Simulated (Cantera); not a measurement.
An adiabatic, constant-volume homogeneous reactor starts with C₃H₈ : O₂ : N₂ : CO₂ = 1 : 6.67 : 25.1 : 1.6 (molar parts), equivalence ratio 0.75, at 1175 K and 9.87 atm.

Model: GRI-Mech 3.0 (53 species, 325 reactions), integrated in Cantera. GRI-Mech 3.0 was tuned for natural gas; its chemistry of propane as a main component is partial and can be far from experiment.

One state of this run: T (K) = 2745; P (bar) = 24.3; x C₃H₈ = <1e-12; x O₂ = 0.0439; x O = 0.00186; x N₂O = 3.79e-6; x H₂O₂ = 1.24e-6; x CH₂O = 2.36e-10. x: mole fraction; the columns are a selection and need not sum to one.

Question: Which value of t (s) does it belong to?
(A) 3.00e-6
(B) 2.41e-5
(C) 0.0125
(D) 0.000193

Answer: C, 0.0125
